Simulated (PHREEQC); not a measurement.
PHREEQC input (Pitzer model, pitzer.dat):

```
SOLUTION 1
  temp 10
  units mol/kgw
  pH 7 charge
  Li 0.02
  C(4) 2.2e-05
END
```

Output (species under 1e-10 mol/kgw left out):

```
Initial solution 1.

-----------------------------Solution composition------------------------------

	Elements           Molality       Moles

	C(4)              2.200e-05   2.200e-05
	Li                2.000e-02   2.000e-02

----------------------------Description of solution----------------------------

                                       pH  =  12.768      Charge balance
                                       pe  =   4.000
    Specific Conductance (µS/cm,  10°C)  = 2934
                        Density (g/cm³)  =   1.00029
                               Volume (L)  =   1.00019
                        Activity of water  =   0.999
                 Ionic strength (mol/kgw)  =   2.002e-02
                       Mass of water (kg)  =   1.000e+00
                 Total alkalinity (eq/kg)  =   2.000e-02
                       Total CO2 (mol/kg)  =   2.200e-05
                       Temperature (°C)  =  10.00
                  Electrical balance (eq)  =  -1.562e-12
 Percent error, 100*(Cat-|An|)/(Cat+|An|)  =  -0.00
                               Iterations  =  15
                         Gamma iterations  =   3
                      Osmotic coefficient  =   0.95610
                         Density of water  =   0.99970
                                  Total H  = 1.110324e+02
                                  Total O  = 5.552624e+01

----------------------------Distribution of species----------------------------

                                                    MacInnes  MacInnes
                                MacInnes       Log       Log       Log    mole V
   Species          Molality    Activity  Molality  Activity     Gamma  cm³/mol

   OH-             1.996e-02   1.722e-02    -1.700    -1.764    -0.064     -4.90
   H2O             5.551e+01   9.993e-01     1.744    -0.000     0.000     18.02
C(4)          2.200e-05
   CO3-2           2.193e-05   1.174e-05    -4.659    -4.930    -0.271     -5.75
   HCO3-           7.352e-08   6.312e-08    -7.134    -7.200    -0.066     23.32
Li            2.000e-02
   Li+             2.000e-02   1.748e-02    -1.699    -1.758    -0.059     -0.83

------------------------------Saturation indices-------------------------------

  Phase               SI** log IAP   log K(283 K,   1 atm)

  CO2(g)          -12.24    -13.51   -1.27  CO2
  H2O(g)           -1.91     -0.00    1.91  H2O

**For a gas, SI = log10(fugacity). Fugacity = pressure * phi / 1 atm.
  For ideal gases, phi = 1.
```

This is a speciation only: nothing precipitates in the calculation. Away from 25 °C the constants follow the database's enthalpies or fits; those with neither stay at their 25 °C values. Rows of some solids may be left out of the saturation table. The pe isn't typed and stays at its default of 4, so the indices of metals, sulfur and redox gases mean little. Solids whose constants lack an enthalpy keep their 25 °C log K in the table.
